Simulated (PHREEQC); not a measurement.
Part of a PHREEQC output (ion-association model, wateq4f.dat) (species under 1e-09 mol/kgw left out):

```
Initial solution 1.

-----------------------------Solution composition------------------------------

	Elements           Molality       Moles

	F                 3.880e-02   3.880e-02
	N(-3)             9.400e-03   9.400e-03
	Si                4.300e-07   4.300e-07

----------------------------Description of solution----------------------------

                                       pH  =   2.767      Charge balance
                                       pe  =   4.000
                        Activity of water  =   0.999
                 Ionic strength (mol/kgw)  =   1.128e-02
                       Mass of water (kg)  =   1.000e+00
                 Total alkalinity (eq/kg)  =  -2.940e-02
                       Temperature (°C)  =  25.00
                  Electrical balance (eq)  =   8.028e-18
 Percent error, 100*(Cat-|An|)/(Cat+|An|)  =   0.00
                               Iterations  =  12
                                  Total H  = 1.110794e+02
                                  Total O  = 5.550622e+01

----------------------------Distribution of species----------------------------

                                               Log       Log       Log    mole V
   Species          Molality    Activity  Molality  Activity     Gamma  cm³/mol

   H+              1.880e-03   1.709e-03    -2.726    -2.767    -0.041      0.00
   H2O             5.551e+01   9.992e-01     1.744    -0.000     0.000     18.07
F             3.880e-02
   HF              2.365e-02   2.372e-02    -1.626    -1.625     0.001     (0)
   F-              1.034e-02   9.251e-03    -1.986    -2.034    -0.048     (0)
   H2F2            1.462e-03   1.466e-03    -2.835    -2.834     0.001     (0)
   HF2-            9.407e-04   8.418e-04    -3.027    -3.075    -0.048     (0)
   SiF6-2          4.300e-07   2.812e-07    -6.367    -6.551    -0.184     (0)
N(-3)         9.400e-03
   NH4+            9.400e-03   8.431e-03    -2.027    -2.074    -0.047     (0)
   NH3             2.811e-09   2.811e-09    -8.551    -8.551     0.000     (0)
Si            4.300e-07
   SiF6-2          4.300e-07   2.812e-07    -6.367    -6.551    -0.184     (0)

------------------------------Saturation indices-------------------------------

  Phase               SI** log IAP   log K(298 K,   1 atm)

  Chalcedony       -9.91    -13.46   -3.55  SiO2
  Cristobalite     -9.87    -13.46   -3.59  SiO2
  H2(g)           -13.53    -16.68   -3.15  H2
  H2O(g)           -1.51     -0.00    1.51  H2O
  NH3(g)          -10.32     -8.55    1.77  NH3
  O2(g)           -56.12    -59.01   -2.89  O2
  Quartz           -9.48    -13.46   -3.98  SiO2
  Silicagel       -10.44    -13.46   -3.02  SiO2
  SiO2(a)         -10.75    -13.46   -2.71  SiO2

**For a gas, SI = log10(fugacity). Fugacity = pressure * phi / 1 atm.
  For ideal gases, phi = 1.
```

What share of the F does its main species hold, and what mean charge does dissolved F carry?

HF holds 61 % of the F; over all its species the charge per F is -0.29.

No solid was allowed to form. Complexes and solids missing from the database can't appear. wateq4f.dat counts part of the HF as a dimer, H2F2, which phreeqc.dat doesn't know; its constant is uncertain. SiF6-2 is the database's only silicon fluoride. Rows of some solids may be left out of the saturation table. The pe isn't typed and stays at its default of 4, so the indices of metals, sulfur and redox gases mean little.
